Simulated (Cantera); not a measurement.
## Thermodynamics of thermal oxidation and active oxidation of silicon, feed Si + O₂ + H₂

Charge: 1 mol Si, 2.4 mol O₂, 830 mol H₂.

Method: chemical equilibrium by Gibbs-energy minimisation in Cantera with the NASA 1993 tables (ideal gas, pure condensed phases). Candidate condensed phases: H₂O, Si, SiO₂; 18 gas species. The tables hold silica as quartz up to 1696 K and as liquid above; real silica turns to tridymite and cristobalite and melts near 1996 K. The numbers say what is thermodynamically allowed, not how fast it happens.

Stable condensed phases:

```
T in K \ P in Pa
            0.10       1      10     100    1000   10000  100000 1000000
   1825        A       A       A       A       A       A       B       B
   1800        A       A       A       A       A       A       B       B
   1775        A       A       A       A       A       A       B       B
   1750        A       A       A       A       A       A       B       B
   1725        A       A       A       A       A       B       B       B
   1700        A       A       A       A       A       B       B       B
   1675        A       A       A       A       A       B       B       B
   1650        A       A       A       A       A       B       B       B
   1625        A       A       A       A       B       B       B       B
   1600        A       A       A       A       B       B       B       B
   1575        A       A       A       A       B       B       B       B
   1550        A       A       A       A       B       B       B       B
   1525        A       A       A       B       B       B       B       B
   1500        A       A       A       B       B       B       B       B
```

A: gas only; B: SiO₂.
